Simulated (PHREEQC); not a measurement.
PHREEQC input (ion-association model, wateq4f.dat):

```
SOLUTION 1
  temp 15
  units mol/kgw
  pH 7 charge
  S(6) 0.5302
  Ag 0.0004
  Na 1.06
END
```

Output (species under 1e-10 mol/kgw left out):

```
Initial solution 1.

-----------------------------Solution composition------------------------------

	Elements           Molality       Moles

	Ag                4.000e-04   4.000e-04
	Na                1.060e+00   1.060e+00
	S(6)              5.302e-01   5.302e-01

----------------------------Description of solution----------------------------

                                       pH  =   7.487      Charge balance
                                       pe  =   4.000
                        Activity of water  =   0.977
                 Ionic strength (mol/kgw)  =   1.169e+00
                       Mass of water (kg)  =   1.000e+00
                 Total alkalinity (eq/kg)  =   5.996e-17
                       Temperature (°C)  =  15.00
                  Electrical balance (eq)  =   5.551e-16
 Percent error, 100*(Cat-|An|)/(Cat+|An|)  =   0.00
                               Iterations  =   8
                                  Total H  = 1.110124e+02
                                  Total O  = 5.762702e+01

----------------------------Distribution of species----------------------------

                                               Log       Log       Log    mole V
   Species          Molality    Activity  Molality  Activity     Gamma  cm³/mol

   OH-             2.361e-07   1.351e-07    -6.627    -6.869    -0.242     (0)
   H+              4.392e-08   3.258e-08    -7.357    -7.487    -0.130      0.00
   H2O             5.551e+01   9.765e-01     1.744    -0.010     0.000     18.03
Ag            4.000e-04
   Ag+             2.171e-04   1.786e-04    -3.663    -3.748    -0.085     (0)
   AgSO4-          1.829e-04   1.505e-04    -3.738    -3.822    -0.085     (0)
   AgOH            4.090e-09   5.354e-09    -8.388    -8.271     0.117     (0)
Na            1.060e+00
   Na+             8.494e-01   6.195e-01    -0.071    -0.208    -0.137     (0)
   NaSO4-          2.106e-01   1.371e-01    -0.676    -0.863    -0.186     (0)
S(6)          5.302e-01
   SO4-2           3.194e-01   4.715e-02    -0.496    -1.327    -0.831     (0)
   NaSO4-          2.106e-01   1.371e-01    -0.676    -0.863    -0.186     (0)
   AgSO4-          1.829e-04   1.505e-04    -3.738    -3.822    -0.085     (0)
   HSO4-           1.963e-07   1.212e-07    -6.707    -6.916    -0.209     (0)

------------------------------Saturation indices-------------------------------

  Phase               SI** log IAP   log K(288 K,   1 atm)

  Ag2O             -5.38      7.47   12.85  Ag2O
  AgMetal           6.40     -7.75  -14.15  Ag
  H2(g)           -22.97    -26.08   -3.11  H2
  H2O(g)           -1.79     -0.01    1.78  H2O
  Mirabilite       -0.25     -1.85   -1.60  Na2SO4:10H2O
  O2(g)           -40.77    -43.58   -2.81  O2
  Thenardite       -1.58     -1.74   -0.16  Na2SO4

**For a gas, SI = log10(fugacity). Fugacity = pressure * phi / 1 atm.
  For ideal gases, phi = 1.
```

No solid was allowed to form. The ionic strength is past about 0.7 mol/kgw, beyond the range of this activity model, so the values are rough. Rows of some solids may be left out of the saturation table. The pe isn't typed and stays at its default of 4, so the indices of metals, sulfur and redox gases mean little. Solids whose constants lack an enthalpy keep their 25 °C log K in the table.
